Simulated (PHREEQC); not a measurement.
Predominance of Cu at 25 °C: total Cu 3e-05 mol/kgw, Br 0.00026, in an inert sodium salt; pH is set by adding NaOH or an inert acid, and the ionic strength runs from 0.0019 to 0.14 mol/kgw over the map. No CO2 enters from the air. The second axis is pe, inside the stability field of water, with full redox equilibrium. Only these solids could form: Tenorite, CuMetal, Cuprite, CuBr.  Each point names the form that holds most of the Cu.

Computed with PHREEQC (ion-association model, wateq4f.dat).

### Question
Which form predominates at each of these points? (1) pH 13, pe -3 (Eh -0.18 V); (2) pH 9, pe 1 (Eh 0.06 V); (3) pH 8, pe 9 (Eh 0.53 V); (4) pH 12, pe 1 (Eh 0.06 V).

### Answer
(1) Cuprite (solid); (2) Cuprite (solid); (3) Tenorite (solid); (4) Tenorite (solid).

Phases and species missing from the database can't appear, and slow reactions may keep a real system off this map.  Bromine and chlorine redox is not in the database.
